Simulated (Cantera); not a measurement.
**Thermodynamics of thermal oxidation and active oxidation of silicon, feed Si + H2O + N2**

A closed system holds: 1 mol Si, a varied amount of H2O, 210 mol N2, held at 0.490 Pa.

These are equilibrium values from Cantera (NASA tables, ideal gas, pure condensed phases), not measurements of a reactor. Candidate condensed phases: H2O, Si, SiO2, Si2N2O, Si3N4; 35 gas species. N2 is the only nitrogen source here; it is nearly inert below about 1500 K, so the nitride shown seldom forms there in practice. Mutual solubility and eutectic melting of coexisting phases are not modelled. Kinetics and transport are ignored.

Stable condensed phases:

```
T in K \ n(H2O) in mol
         0.12 0.18 0.23 0.29 0.34  0.4 0.46 0.51 0.57 0.62
   2025     A    A    A    A    A    A    A    A    A    A
   1925     A    A    A    A    A    A    A    A    A    A
   1825     A    A    A    A    A    A    A    A    A    A
   1725     A    A    A    A    A    A    A    A    A    A
   1625     A    A    A    A    A    A    A    A    A    A
   1525     B    A    A    A    A    A    A    A    A    A
   1425     B    B    B    B    B    B    B    B    B    B
   1325     C    D    D    D    D    D    D    D    D    E
   1225     D    D    D    D    D    D    D    E    E    E
   1125     D    D    D    D    D    D    D    F    F    F
   1025     D    D    D    D    D    D    D    F    F    F
```

A: gas only; B: Si; C: Si3N4; D: Si2N2O + Si3N4; E: Si2N2O; F: SiO2 + Si2N2O.
